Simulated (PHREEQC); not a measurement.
Part of a PHREEQC output (ion-association model, wateq4f.dat) (species under 1e-09 mol/kgw left out):

```
Initial solution 1.

-----------------------------Solution composition------------------------------

	Elements           Molality       Moles

	Cs                3.700e-02   3.700e-02
	Si                2.600e-07   2.600e-07

----------------------------Description of solution----------------------------

                                       pH  =  12.488      Charge balance
                                       pe  =   4.000
                        Activity of water  =   0.999
                 Ionic strength (mol/kgw)  =   3.700e-02
                       Mass of water (kg)  =   1.000e+00
                 Total alkalinity (eq/kg)  =   3.700e-02
                       Temperature (°C)  =  25.00
                  Electrical balance (eq)  =   5.551e-17
 Percent error, 100*(Cat-|An|)/(Cat+|An|)  =   0.00
                               Iterations  =  10
                                  Total H  = 1.110494e+02
                                  Total O  = 5.554322e+01

----------------------------Distribution of species----------------------------

                                               Log       Log       Log    mole V
   Species          Molality    Activity  Molality  Activity     Gamma  cm³/mol

   OH-             3.700e-02   3.075e-02    -1.432    -1.512    -0.080     (0)
   H2O             5.551e+01   9.987e-01     1.744    -0.001     0.000     18.07
Cs            3.700e-02
   Cs+             3.700e-02   3.102e-02    -1.432    -1.508    -0.077     (0)
Si            2.600e-07
   H3SiO4-         1.934e-07   1.615e-07    -6.714    -6.792    -0.078     (0)
   H2SiO4-2        6.627e-08   3.378e-08    -7.179    -7.471    -0.293     (0)

------------------------------Saturation indices-------------------------------

  Phase               SI** log IAP   log K(298 K,   1 atm)

  Chalcedony       -5.90     -9.45   -3.55  SiO2
  Cristobalite     -5.86     -9.45   -3.59  SiO2
  H2(g)           -32.98    -36.13   -3.15  H2
  H2O(g)           -1.51     -0.00    1.51  H2O
  O2(g)           -17.24    -20.13   -2.89  O2
  Quartz           -5.47     -9.45   -3.98  SiO2
  Silicagel        -6.43     -9.45   -3.02  SiO2
  SiO2(a)          -6.74     -9.45   -2.71  SiO2

**For a gas, SI = log10(fugacity). Fugacity = pressure * phi / 1 atm.
  For ideal gases, phi = 1.
```

Q: What share of the Si does its main species hold, and what mean charge does dissolved Si carry?

A: H3SiO4- holds 74 % of the Si; over all its species the charge per Si is -1.25.

This is a speciation only: nothing precipitates in the calculation. Rows of some solids may be left out of the saturation table. The pe isn't typed and stays at its default of 4, so the indices of metals, sulfur and redox gases mean little.
